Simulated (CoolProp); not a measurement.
The fluid at 407.89 K and 0.657 MPa is throttled through a valve to 0.264 MPa with no heat exchange. The same conditions are run with several fluids, on thermodynamics alone (safety and materials aside).

Computed with CoolProp (reference Helmholtz-energy equation of state of each fluid (C2F6 (R116): Lemmon 2006; R407C: Lemmon 2003; CH2F2 (R32): Tillner-Roth 1997; R1234ze(E): Thol 2016; ethylene: Smukala 2000)). Blends and air are pseudo-pure fits.

```json
[
 {"fluid": "C2F6 (R116)", "temperature change (K)": "-1.4", "final density (kg/m³)": "(withheld)"},
 {"fluid": "R407C", "temperature change (K)": "-2.9", "final density (kg/m³)": "(withheld)"},
 {"fluid": "CH2F2 (R32)", "temperature change (K)": "-3.7", "final density (kg/m³)": "(withheld)"},
 {"fluid": "R1234ze(E)", "temperature change (K)": "(withheld)", "final density (kg/m³)": "(withheld)"},
 {"fluid": "ethylene", "temperature change (K)": "-1.8", "final density (kg/m³)": "(withheld)"}
]
```

Problem. Complete the blanks.

Solution. 
- C2F6 (R116), final density (kg/m³): 10.9
- R407C, final density (kg/m³): 6.85
- CH2F2 (R32), final density (kg/m³): 4.13
- R1234ze(E), temperature change (K): -3.2
- R1234ze(E), final density (kg/m³): 9.14
- ethylene, final density (kg/m³): 2.21
